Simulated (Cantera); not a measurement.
Feed: 1 mol Ti(OiPr)₄, 58 mol N₂, equilibrated at 0.240 bar.

Equilibrium computed with Cantera from the NASA thermochemical tables; the gas is ideal and each condensed phase is pure. Candidate condensed phases: C, C₆H₆, C₇H₈, C₈H₁₈, H₂O, Ti, TiC, TiN, TiO, TiO₂, Ti₂O₃, Ti₃O₅, Ti₄O₇; 139 gas species. The feed counts by its element totals alone. TiC: taken at fixed stoichiometry. Rates play no part.

Problem. At 1825 °C, list the 6 most abundant gas species with their mole fractions, and the condensed phases.

Solution. N₂ 0.758, H₂ 0.178, CO 0.0526, HCN 0.00783, H 0.00265, HNC 0.000527. Condensed: C(graphite) + TiC(s).
